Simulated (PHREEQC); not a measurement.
# Acid mine or pickling water

Model water analysis in mmol/kgw, 25 °C, pH 2.43, pe 12.4: Na 3.03; K 2.09; Ca 3.73; Mg 2.3; Cl 6.81; S(6) 8.71; F 0.00594; Zn 0.153.

Valence states are taken as typed.

The numbers come from PHREEQC with the ion-association model, phreeqc.dat.

Question: Give the saturation index SI = log(IAP/K) of Sylvite (KCl), Fluorite (CaF2), Gypsum (CaSO4:2H2O), before anything precipitates. Which could form?

Answer: Sylvite -5.90; Fluorite -4.33; Gypsum -0.74. All of them are undersaturated. (pH 2.43.)

A positive SI says that a solid can form, not how fast.
